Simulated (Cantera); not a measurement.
An adiabatic, constant-pressure homogeneous reactor starts with C2H4 : O2 : N2 = 1 : 2 : 7.52 (molar parts), at 1750 K and 10.0 bar. Integrator tolerance rtol = 1e-08.

Detailed kinetics in Cantera: GRI-Mech 3.0 (53 species, 325 reactions). GRI-Mech 3.0 was tuned for natural gas; its chemistry of ethylene as a main component is partial and can be far from experiment. Above 3000 K some thermodynamic fits are extrapolated.

| quantity | before | after |
|---|---|---|
| time of steepest temperature rise | 1.73 µs | 1.54 µs |
| temperature at 3.00 s | 3143 K | 3243 K |
| equilibrium temperature | 3143 K | 3243 K |
| x(C2H4) at 3.00 s | <1e-12 (gas-phase equilibrium <1e-12) | <1e-12 (gas-phase equilibrium <1e-12) |
| x(O2) at 3.00 s | 0.00240 (gas-phase equilibrium 0.00240) | 0.0245 (gas-phase equilibrium 0.0245) |
| x(NO) at 3.00 s | 0.00542 (gas-phase equilibrium 0.00542) | 0.0187 (gas-phase equilibrium 0.0187) |
| x(CO) at 3.00 s | 0.132 (gas-phase equilibrium 0.132) | 0.0976 (gas-phase equilibrium 0.0976) |
| x(CH3) at 3.00 s | 2.99e-11 (gas-phase equilibrium 3.55e-11) | 2.70e-12 (gas-phase equilibrium 3.50e-12) |
| x(CH2) at 3.00 s | 2.20e-11 (gas-phase equilibrium 2.30e-11) | 4.19e-12 (gas-phase equilibrium 4.43e-12) |

Problem. What was changed between the two runs?
(A) initial temperature 1750 to 1300 K
(B) O2 2 to 2.8 parts
(C) C2H4 1 to 2.1 parts
(D) initial temperature 1750 to 1298 K

Solution. B, O2 2 to 2.8 parts
